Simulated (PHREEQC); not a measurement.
A solution holds 5.8 mol NaBr and 0.25 mol MgCl2 per kg of water, at 25 °C. Closed to the air; pH follows from the charge balance.

Model: Pitzer model, pitzer.dat, run in PHREEQC.

Problem. Give the saturation index SI = log(IAP/K) of Halite (NaCl), Bischofite (MgCl2:6H2O), before anything precipitates. Which could form?

Solution. Halite -0.96; Bischofite -5.64. All of them are undersaturated.
